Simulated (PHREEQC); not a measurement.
Part of a PHREEQC output (ion-association model, phreeqc.dat) (species under 1e-09 mol/kgw left out):

```
Initial solution 1.

-----------------------------Solution composition------------------------------

	Elements           Molality       Moles

	Al                3.000e-02   3.000e-02
	Cl                9.000e-02   9.000e-02

----------------------------Description of solution----------------------------

                                       pH  =   3.495      Charge balance
                                       pe  =   4.000
    Specific Conductance (µS/cm,  25°C)  = 8398
                        Density (g/cm³)  =   1.00060
                               Volume (L)  =   1.00340
                        Activity of water  =   0.998
                 Ionic strength (mol/kgw)  =   1.792e-01
                       Mass of water (kg)  =   1.000e+00
                 Total alkalinity (eq/kg)  =  -1.919e-15
                       Temperature (°C)  =  25.00
                  Electrical balance (eq)  =   1.079e-14
 Percent error, 100*(Cat-|An|)/(Cat+|An|)  =   0.00
                               Iterations  =  12
                                  Total H  = 1.110132e+02
                                  Total O  = 5.550662e+01

----------------------------Distribution of species----------------------------

                                               Log       Log       Log    mole V
   Species          Molality    Activity  Molality  Activity     Gamma  cm³/mol

   H+              3.993e-04   3.202e-04    -3.399    -3.495    -0.096      0.00
   H2O             5.551e+01   9.980e-01     1.744    -0.001     0.000     18.07
Al            3.000e-02
   Al+3            2.960e-02   4.058e-03    -1.529    -2.392    -0.863    -40.87
   AlOH+2          3.912e-04   1.256e-04    -3.408    -3.901    -0.493    -26.96
   Al(OH)2+        4.077e-06   3.069e-06    -5.390    -5.513    -0.123     (0)
   Al(OH)3         1.352e-09   1.409e-09    -8.869    -8.851     0.018     (0)
Cl            9.000e-02
   Cl-             9.000e-02   6.513e-02    -1.046    -1.186    -0.140     18.44

------------------------------Saturation indices-------------------------------

  Phase               SI** log IAP   log K(298 K,   1 atm)

  Al(OH)3(a)       -2.71      8.09   10.80  Al(OH)3
  Gibbsite         -0.02      8.09    8.11  Al(OH)3
  H2(g)           -15.04    -18.14   -3.10  H2
  H2O(g)           -1.50     -0.00    1.50  H2O
  O2(g)           -53.21    -56.10   -2.89  O2

**For a gas, SI = log10(fugacity). Fugacity = pressure * phi / 1 atm.
  For ideal gases, phi = 1.
```

Task: What share of the Al does its main species hold, and what mean charge does dissolved Al carry?

Result: Al+3 holds 99 % of the Al; over all its species the charge per Al is 2.99.

Precipitation was switched off in this run. Rows of some solids may be left out of the saturation table. The pe isn't typed and stays at its default of 4, so the indices of metals, sulfur and redox gases mean little.
